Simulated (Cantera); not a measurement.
# Dilute partial oxidation

An isothermal, constant-pressure homogeneous reactor starts with 1.76 % C₂H₄, 1.27 % O₂, 97.0 % N₂, equivalence ratio 4.1, at 1400 K and 750 Torr.

Model: GRI-Mech 3.0 (53 species, 325 reactions), integrated in Cantera. GRI-Mech 3.0 was tuned for natural gas; its chemistry of ethylene as a main component is partial and can be far from experiment. GRI-Mech 3.0 stops at C3 and has no aromatics, soot or wall deposition, so with more carbon than oxygen in the feed, carbon stays in small species such as C2H2 where larger ones or solid carbon would form.

| t (s) | x C₂H₄ | x O₂ | x CO₂ | x H₂ | x O |
|---|---|---|---|---|---|
| 7.00e-5 | 0.0176 | 0.0127 | 2.17e-11 | 2.23e-6 | 8.88e-9 |
| 0.000146 | 0.0173 | 0.0126 | 3.12e-7 | 0.000133 | 3.69e-6 |
| 0.000305 | 0.00893 | 0.00642 | 0.000325 | 0.00709 | 5.31e-6 |
| 0.000637 | 0.00564 | 0.00365 | 0.000563 | 0.0103 | 1.26e-6 |
| 0.00133 | 0.00363 | 0.00218 | 0.000706 | 0.0123 | 3.95e-7 |
| 0.00277 | 0.00218 | 0.00130 | 0.000797 | 0.0137 | 1.24e-7 |
| 0.00579 | 0.00120 | 0.000781 | 0.000859 | 0.0146 | 3.92e-8 |
| 0.0121 | 0.000616 | 0.000463 | 0.000907 | 0.0152 | 1.27e-8 |
| 0.0252 | 0.000312 | 0.000262 | 0.000949 | 0.0154 | 4.10e-9 |
| 0.0527 | 0.000179 | 0.000138 | 0.000991 | 0.0156 | 1.25e-9 |
| 0.110 | 0.000128 | 6.55e-5 | 0.00103 | 0.0156 | 3.45e-10 |
| 0.230 | 0.000111 | 2.69e-5 | 0.00108 | 0.0157 | 8.49e-11 |
| 0.479 | 0.000106 | 8.36e-6 | 0.00114 | 0.0157 | 1.80e-11 |
| 1.00 | 0.000105 | 1.33e-6 | 0.00122 | 0.0159 | 2.41e-12 |
x: mole fraction; the columns are a selection and need not sum to one.

Equilibrium at this temperature and pressure: C₂H₄ 8.87e-6, O₂ <1e-12, CO₂ 1.45e-8, H₂ 0.0290, O <1e-12 (gas phase only).
